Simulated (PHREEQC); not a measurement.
PHREEQC input (ion-association model, phreeqc.dat):

```
SOLUTION 1
  temp 25
  units mmol/kgw
  pH 7 charge
  Cl 0.6
  Mg 0.3
  S(6) 7.4
END
USE solution 1
INCREMENTAL_REACTIONS true
KINETICS 1
  Pyrite
    -m0 0.26
    -parms 0.3 0.67 0.5 -0.11
  -steps 1.875e+06 1.875e+06 1.875e+06 1.875e+06 1.875e+06 1.875e+06 1.87e+06 1.88e+06 1.88e+06 1.87e+06 1.87e+06 1.88e+06 1.88e+06 1.87e+06 1.87e+06 1.88e+06
  -cvode true
EQUILIBRIUM_PHASES 1
  Fe(OH)3(a) 0 0
  O2(g) -0.68 10
SELECTED_OUTPUT 1
  -reset false
  -pH true
  -pe true
  -ionic_strength true
  -water true
  -kinetic_reactants Pyrite
  -totals Cl Fe Mg S Fe(2) Fe(3) S(-2) S(6)
  -molalities H+ Mg+2 Fe+2 Cl- SO4-2 OH- O2 HSO4- S-2 HS-
    H2S MgOH+ MgSO4 FeOH+ Fe(OH)3- FeCl+ FeSO4 FeHSO4+ Fe(HS)2 Fe(HS)3-
    Fe+3 FeOH+2 Fe(OH)2+ Fe(OH)3 Fe(OH)4- Fe(OH)2 Fe2(OH)2+4 Fe3(OH)4+5 FeCl+2 FeCl2+
    FeCl3 FeSO4+ FeHSO4+2 Fe(SO4)2-
  -equilibrium_phases Fe(OH)3(a)
  -saturation_indices Pyrite
PRINT
  -reset false
END
```

Selected output (columns that matter, 13 of 16 rows; time (s) added in front):

```
time (s)	pH	mu	Cl	Fe	Mg	S	m_H+	m_Mg+2	m_Cl-	m_SO4-2	m_OH-	si_Pyrite	k_Pyrite	dk_Pyrite
1.875e+06	1.974	0.017139	0.0006	0.00016705	0.0003	0.0077341	0.011861	0.00021771	0.00059989	0.0043882	1.0893e-12	-223.11	0.25983	-0.00016705
3.75e+06	1.9712	0.017556	0.0006	0.00033388	0.0003	0.0080678	0.01195	0.00021699	0.00059978	0.0044846	1.0838e-12	-222.8	0.25967	-0.00016683
5.625e+06	1.9684	0.01797	0.0006	0.00050049	0.0003	0.008401	0.012038	0.0002163	0.00059968	0.0045804	1.0783e-12	-222.62	0.2595	-0.00016661
9.375e+06	1.9629	0.018791	0.0006	0.00083309	0.0003	0.0090662	0.012212	0.00021497	0.00059948	0.0047697	1.0677e-12	-222.38	0.25917	-0.00016619
1.125e+07	1.9603	0.019198	0.00060001	0.00099907	0.0003	0.0093982	0.012299	0.00021433	0.00059939	0.0048633	1.0624e-12	-222.29	0.259	-0.00016598
1.312e+07	1.9576	0.019602	0.00060001	0.0011644	0.0003	0.0097289	0.012385	0.00021371	0.0005993	0.004956	1.0573e-12	-222.22	0.25884	-0.00016533
1.688e+07	1.9523	0.020406	0.00060001	0.0014962	0.0003	0.010393	0.012557	0.00021252	0.00059912	0.0051406	1.0471e-12	-222.09	0.2585	-0.0001658
1.875e+07	1.9498	0.020804	0.00060001	0.001661	0.0003	0.010722	0.012642	0.00021195	0.00059903	0.0052314	1.0421e-12	-222.04	0.25834	-0.00016472
2.062e+07	1.9472	0.021199	0.00060001	0.0018255	0.00030001	0.011051	0.012727	0.00021139	0.00059895	0.0053217	1.0372e-12	-221.99	0.25817	-0.00016452
2.25e+07	1.9446	0.021594	0.00060001	0.0019907	0.00030001	0.011382	0.012812	0.00021084	0.00059887	0.0054119	1.0323e-12	-221.94	0.25801	-0.0001652
2.438e+07	1.9421	0.021988	0.00060001	0.0021557	0.00030001	0.011712	0.012896	0.00021031	0.00059879	0.0055015	1.0275e-12	-221.9	0.25784	-0.000165
2.812e+07	1.9372	0.022765	0.00060001	0.0024834	0.00030001	0.012367	0.013063	0.00020928	0.00059863	0.0056782	1.0181e-12	-221.83	0.25752	-0.00016374
3e+07	1.9347	0.023153	0.00060001	0.0026478	0.00030001	0.012696	0.013146	0.00020878	0.00059855	0.0057662	1.0135e-12	-221.79	0.25735	-0.00016442
```
